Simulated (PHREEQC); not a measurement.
A made-up water analysis in mg/kgw, 43 °C, pH 7.08, pe 0.1:

```csv
constituent,mg/kgw
Na,1220
K,131
Ca,1380
Mg,166
Cl,2260
S(6) as SO4,1780
Alkalinity as HCO3,2240
Zn,44.8
Br,340
Fe(2),95.2
Li,2.15
Ba,11
Mn(2),14
```

Valence states are taken as typed.

Model: ion-association model, phreeqc.dat, run in PHREEQC.

ionic strength: 0.162 mol/kgw
specific conductance: 15600 µS/cm
density: 0.999 g/cm³
charge-balance error: 1.2 %

```json
[
 {"species": "Cl-", "molality": "0.0637", "activity": "0.0461", "log γ": "-0.140"},
 {"species": "Na+", "molality": "0.0517", "activity": "0.0389", "log γ": "-0.124"},
 {"species": "HCO3-", "molality": "0.0289", "activity": "0.0218", "log γ": "-0.123"},
 {"species": "Ca+2", "molality": "0.0253", "activity": "0.00833", "log γ": "-0.482"},
 {"species": "SO4-2", "molality": "0.0104", "activity": "0.00317", "log γ": "-0.516"},
 {"species": "CaSO4", "molality": "0.00513", "activity": "0.00533", "log γ": "0.016"},
 {"species": "Mg+2", "molality": "0.00446", "activity": "0.00156", "log γ": "-0.457"},
 {"species": "Br-", "molality": "0.00426", "activity": "0.00300", "log γ": "-0.152"},
 {"species": "CaHCO3+", "molality": "0.00367", "activity": "0.00280", "log γ": "-0.118"},
 {"species": "CO2", "molality": "0.00343", "activity": "0.00356", "log γ": "0.016"},
 {"species": "K+", "molality": "0.00326", "activity": "0.00235", "log γ": "-0.142"},
 {"species": "MgSO4", "molality": "0.00173", "activity": "0.00179", "log γ": "0.016"}
]
```

No solid was allowed to form. The solution is supersaturated, for example in Siderite, Barite, so a real one may precipitate; this is no full list. At this temperature some constants are extrapolated from 25 °C, and those without enthalpy data are left unchanged. The database's zinc carbonate complexes are estimates, stronger than later reviews accept.
